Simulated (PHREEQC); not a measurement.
0.093 g of hydrous ferric oxide (600 m²/g; 0.2 weak and 0.005 strong sites per Fe, Dzombak-Morel constants, diffuse double layer) in 1 kg of water with 0.005 mol/kgw of an inert sodium salt and 0.00062 mmol/kgw CuSO4 and 0.00049 mmol/kgw CdCl2, at 25 °C; the pH is set by adding NaOH or the inert anion's acid. Oxygen alone is held at its pressure in air (log pO2 = -0.68). CO2 from the air is kept out. Nothing may precipitate in this run.

The series has 17 steps of pH, from 3 to 9.

Model: ion-association model, wateq4f.dat, run in PHREEQC.

Q: Near which pH is half of the S sorbed, and on which side is more sorbed?

A: Near pH 6.4, with more sorbed at lower pH.

Q: Near which pH is half of the Cu sorbed, and on which side is more sorbed?

A: Near pH 5.2, with more sorbed at higher pH.

Q: Near which pH is half of the Cd sorbed, and on which side is more sorbed?

A: Near pH 6.6, with more sorbed at higher pH.

The database's constant for dissolved Cu(OH)2 is higher than later reviews accept. The oxide is taken as insoluble; below pH 4 it would dissolve.
